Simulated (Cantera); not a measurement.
What does this Cantera script print?

```python
import numpy as np
import cantera as ct

gas_names = [...]  # 93 gases of nasa_gas.yaml made of C, H, N, Ti
cond_names = """
    C(gr) C6H6(L) C7H8(L) C8H18(L),n-octa Ti(a) Ti(b) Ti(L) TiC(s) TiC(L) TiN(s) TiN(L)
""".split()


# ... load() reads the species with a 1 bar reference pressure and builds the phases ...
atoms = {
    'Ti(NMe2)4': {'Ti': 1, 'C': 8, 'H': 24, 'N': 4},
    'NH3': {'N': 1, 'H': 3},
    'N2': {'N': 2},
}
top_T = {'C(gr)': 4500}  # K; cautious upper limits of use, not melting points


# ... equilibrate(T, P, feed) seeds the gas with the atoms and calls Mixture.equilibrate('TP', solver="vcs", rtol=1e-11, max_steps=5000) ...
results = []
feed = {'Ti(NMe2)4': 1, 'NH3': 0.14, 'N2': 10}  # mol
P = 95000  # Pa
for T in [1075, 1175, 1275, 1375, 1475, 1575, 1675, 1775, 1875, 1975, 2075]:
    mix = equilibrate(T, P, feed)
    results.append((T, P, feed, dict(zip(mix.species_names, mix.species_moles))))

top = {s: max(r[3][s] / sum(r[3][g] for g in gas_names) for r in results) for s in gas_names}
cols = sorted((s for s in top if top[s] > 1e-05), key=lambda s: -top[s])[:8]
seen = [c for c in cond_names if any(r[3].get(c, 0) > 1e-12 for r in results)]
print("log10 of partial pressures in bar; condensed amounts in mol")
print(f"{'T/K':>10s}" + "".join(f"{s[:9]:>10s}" for s in cols + seen))
for T, P, feed, n in results:
    ng = sum(n[g] for g in gas_names)
    print(f"{T:10.4g}" + "".join(f"{np.log10(max(n[s] / ng * P / 1e5, 1e-99)):10.3f}" for s in cols)
          + "".join(f"{n.get(c, 0):10.4g}" for c in seen))
```

Result:

```
log10 of partial pressures in bar; condensed amounts in mol
       T/K        H2        N2       CH4       HCN         H       HNC C2H2,acet       NH3     C(gr)    TiC(s)    TiN(s)
      1075    -0.325    -0.331    -1.997    -5.128    -7.996    -7.737    -8.449    -4.090      7.75         0         1
      1175    -0.318    -0.333    -2.353    -4.576    -7.070    -6.934    -7.514    -4.310     7.889         0         1
      1275    -0.315    -0.334    -2.662    -4.113    -6.290    -6.259    -6.730    -4.501     7.944         0         1
      1375    -0.313    -0.335    -2.930    -3.718    -5.622    -5.683    -6.064    -4.667     7.966         0         1
      1475    -0.313    -0.335    -3.162    -3.378    -5.044    -5.186    -5.489    -4.812     7.972         0         1
      1575    -0.313    -0.335    -3.366    -3.081    -4.538    -4.753    -4.989    -4.938     7.967         0         1
      1675    -0.313    -0.336    -3.545    -2.821    -4.092    -4.373    -4.549    -5.050     7.953         0         1
      1775    -0.313    -0.336    -3.704    -2.590    -3.695    -4.036    -4.160    -5.150     7.925         0         1
      1875    -0.323    -0.328    -3.864    -2.385    -3.345    -3.736    -3.823    -5.249     6.879         1         0
      1975    -0.325    -0.329    -3.993    -2.202    -3.026    -3.467    -3.512    -5.331     6.812         1         0
      2075    -0.327    -0.331    -4.110    -2.037    -2.738    -3.225    -3.234    -5.406     6.717         1         0
```

These are equilibrium values from Cantera (NASA tables, ideal gas, pure condensed phases), not measurements of a reactor. The feed counts by its element totals alone. TiN, TiC: taken at fixed stoichiometry. Condensed phases not in the tables: solid solutions among these carbides, nitrides and lower oxides.
